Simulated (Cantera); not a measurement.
Input (Python, Cantera):

```python
import numpy as np
import cantera as ct

gas = ct.Solution("gri30.yaml")
gas.TPX = 900, 340000, {'CH3OH': 0.0072, 'O2': 0.0091, 'N2': 1}
inlet = ct.Reservoir(gas, clone=True)

reactor = ct.IdealGasConstPressureReactor(gas, energy="off", clone=False)
exhaust = ct.Reservoir(gas, clone=True)
tau = [3.3, 1.5, 0.72, 0.34, 0.16, 0.073, 0.034, 0.016, 0.0074, 0.0035, 0.0016][0]
for a, b in ((inlet, reactor), (reactor, exhaust)):
    ct.MassFlowController(a, b, mdot=lambda t: reactor.mass / tau)
net = ct.ReactorNet([reactor])
show = ['CH3OH', 'O2', 'CH2', 'CH2CO', 'C2H4', 'H2O2', 'C2H2']

rows = []
print(f"{'tau/s':>10s}{'T/K':>9s}" + "".join(f"{s:>11s}" for s in show))
for tau in [3.3, 1.5, 0.72, 0.34, 0.16, 0.073, 0.034, 0.016, 0.0074, 0.0035, 0.0016]:
    net.initial_time = 0.0
    net.advance(30 * tau)
    before = gas.X
    net.advance(40 * tau)
    drift = np.max(np.abs(gas.X - before) / (gas.X + 1e-9))
    rows.append([gas.T, *gas[show].X, drift])
    print(f"{tau:10.3e}{gas.T:9.1f}" + "".join(f"{x:11.3e}" for x in gas[show].X))
```

It prints:

```
     tau/s      T/K      CH3OH         O2        CH2      CH2CO       C2H4       H2O2       C2H2
 3.300e+00    900.0  5.479e-04  2.652e-03  3.321e-14  4.824e-10  2.008e-14  4.684e-05  3.989e-16
 1.500e+00    900.0  9.234e-04  3.443e-03  5.875e-14  6.838e-10  2.540e-14  9.693e-05  4.473e-16
 7.200e-01    900.0  1.527e-03  4.295e-03  9.236e-14  8.187e-10  2.458e-14  1.802e-04  3.484e-16
 3.400e-01    900.0  2.616e-03  5.432e-03  1.157e-13  6.664e-10  1.404e-14  2.975e-04  1.345e-16
 1.600e-01    900.0  4.663e-03  7.232e-03  6.390e-14  1.381e-10  1.666e-15  3.040e-04  7.371e-18
 7.300e-02    900.0  7.085e-03  8.954e-03  8.189e-16  4.770e-20  4.282e-19  3.492e-13  5.435e-24
 3.400e-02    900.0  7.085e-03  8.954e-03  8.189e-16  1.030e-20  1.959e-19  5.351e-14  2.530e-24
 1.600e-02    900.0  7.085e-03  8.954e-03  8.189e-16  2.277e-21  8.870e-20  7.279e-15  1.191e-24
 7.400e-03    900.0  7.085e-03  8.954e-03  8.189e-16  4.866e-22  3.782e-20  8.302e-16  5.506e-25
 3.500e-03    900.0  7.085e-03  8.954e-03  8.188e-16  1.088e-22  1.532e-20  9.163e-17  2.604e-25
 1.600e-03    900.0  7.085e-03  8.954e-03  8.187e-16  2.273e-23  5.205e-21  8.462e-18  1.190e-25
```

Cantera simulation using GRI-Mech 3.0 (53 species, 325 reactions); the numbers are that mechanism's predictions, not measurements. GRI-Mech 3.0 was tuned for natural gas; its chemistry of methanol as a main component is partial and can be far from experiment.
